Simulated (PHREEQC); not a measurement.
Leach liquor (model solution)

Dissolve 1.4 mmol/kgw HCl, 0.55 mmol/kgw Al2(SO4)3 and 3.6 mmol/kgw Na2SO4 at 44 °C. Closed to the air; pH follows from the charge balance.

Computed with PHREEQC (ion-association model, phreeqc.dat).

Problem. Give the saturation index SI = log(IAP/K) of Al(OH)3(a) (Al(OH)3), Gibbsite (Al(OH)3), before anything precipitates. Which could form?

Solution. Al(OH)3(a) -4.65; Gibbsite -2.12. All of them are undersaturated. (pH 3.03.)

Constants without temperature data keep their 25 °C values here.

A positive SI says that a solid can form, not how fast.
